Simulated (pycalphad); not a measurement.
# Phase fields of Mn-Si as a text map

Computed with pycalphad from the COST 507 light-alloy database (1999), at 1 atm. No gas phase is included, though pure Mn would boil below 2350 K. The database dates from 1999; later assessments differ in places, in temperatures and in the compounds included. Kinetics are ignored, which matters at the lower temperatures.

Columns run from 0.2 at.% Si, then 2 to 98 at.% in steps of 2, to 99.8 at.%; rows are temperatures in K.

```
 1733 aaaaaaaaaaaaaaaaaaaaaaaaaaaaaaaaaaaaaaaaaaaaaaaaaaa
 1702 aaaaaaaaaaaaaaaaaaaaaaaaaaaaaaaaaaaaaaaaaaaaaaaaaaa
 1672 aaaaaaaaaaaaaaaaaaaaaaaaaaaaaaaaaaaaaaaaaaaaaaaaabb
 1641 aaaaaaaaaaaaaaaaaaaaaaaaaaaaaaaaaaaaaaaaaaaaaabbbbb
 1610 aaaaaaaaaaaaaaaaaaaaaaaaaaaaaaaaaaaaaaaaaaaabbbbbbb
 1579 aaaaaaaaaaaaaaaaaaaaaaaaaaaaaaaaaaaaaaaaabbbbbbbbbb
 1548 aaaaaaaaaaaaaaaaaacccaaaaaaaaaaaaaaaaaabbbbbbbbbbbb
 1517 daaaaaaaaaaaaaaaccccccaee?eeeaaaaaaaaabbbbbbbbbbbbb
 1487 ddfaaaaaaaaaaaaccccgggggg?eeeeaaaaaaabbbbbbbbbbbbbb
 1456 ddffaaaaaaaaaaaccccgggggg?eeeeeaaaabbbbbbbbbbbbbbbb
 1425 ddhhiiaaaaaaaacccccgggggg?eeeeeeaabbbbbbbbbbbbbbbbb
 1394 jhhhhiiaaaaaaccccccgggggg?kkkkkklllllllllllllllllll
 1363 hhhhhhiiaaaaaccccccgggggg?kkkkkklllllllllllllllllll
 1332 hhhhhhhiiaammnnnnnngggggg?kkkkkklllllllllllllllllll
 1302 hhhhhhhooppppnnnnnngggggg?kkkkkklllllllllllllllllll
 1271 hhhhhhhooppppnnnnnngggggg?kkkkkklllllllllllllllllll
 1240 hhhhhhhooppppnnnnnngggggg?kkkkkklllllllllllllllllll
 1209 hhhhhhhooppppnnnnnngggggg?kkkkkklllllllllllllllllll
 1178 hhhhhhhooppppnnnnnngggggg?kkkkkklllllllllllllllllll
 1147 hhhhhhhooppppnnnnnngggggg?kkkkkklllllllllllllllllll
 1117 hhhhhhhooppppnnnnnngggggg?kkkkkklllllllllllllllllll
 1086 hhhhhhoooppppnnnnnngggggg?kkkkkklllllllllllllllllll
 1055 hhhhhhoooppppnnnnnngggggg?kkkkkklllllllllllllllllll
 1024 hhhhhhoooppppnnnnnngggggg?kkkkkklllllllllllllllllll
  993 hhhhhhoooppppnnnnnngggggg?kkkkkklllllllllllllllllll
  962 qhhhhhoooppppnnnnnngggggg?kkkkkklllllllllllllllllll
  932 qqrhh?oooppppnnnnnngggggg?kkkkkklllllllllllllllllll
  901 qqqrhssstppppnnnnnngggggg?kkkkkklllllllllllllllllll
  870 qqqquuuutppppnnnnnngggggg?kkkkkklllllllllllllllllll
  839 qqqquuuutppppnnnnnngggggg?kkkkkklllllllllllllllllll
  808 qqqquuuutppppnnnnnngggggg?kkkkkklllllllllllllllllll
  777 qqqquuuutppppnnnnnngggggg?kkkkkklllllllllllllllllll
  747 qqqquuuutppppnnnnnngggggg?kkkkkklllllllllllllllllll
  716 qqqquuuutppppnnnnnnggggggvkkkkkklllllllllllllllllll
  685 qqqquuuutppppnnnnnnggggggvkkkkkklllllllllllllllllll
  654 qqquuuuutppppnnnnnnggggggvkkkkkklllllllllllllllllll
  623 qqquuuuutppppnnnnnnggggggvkkkkkklllllllllllllllllll
  592 qqquuuuutppppnnnnnnggggggvkkkkkklllllllllllllllllll
  562 qqquuuuutppppnnnnnnggggggvkkkkkklllllllllllllllllll
  531 qqquuuuutppppnnnnnnggggggvkkkkkklllllllllllllllllll
  500 qqquuuuutppppnnnnnnggggggvkkkkkklllllllllllllllllll
```

Key: a = liquid; b = diamond (Si) + liquid; c = liquid + MN5SI3; d = bcc; e = liquid + MNSI; f = bcc + liquid; g = MN5SI3 + MNSI; h = β-Mn; i = β-Mn + liquid; j = fcc; k = MN11SI19 + MNSI; l = diamond (Si) + MN11SI19; m = liquid + MN3SI; n = MN3SI + MN5SI3; o = β-Mn + MN9SI2; p = MN3SI + MN9SI2; q = α-Mn; r = α-Mn + β-Mn; s = β-Mn + MN6SI; t = MN6SI + MN9SI2; u = α-Mn + MN6SI; v = MNSI.

Database names, with the compositions (at.%) that they take in these runs: MN5SI3: Mn 62 Si 37; MNSI: Mn 50 Si 50; MN11SI19: Si 63 Mn 37; MN3SI: Mn 75 Si 25; MN9SI2: Mn 82 Si 18; MN6SI: Mn 85 Si 15.
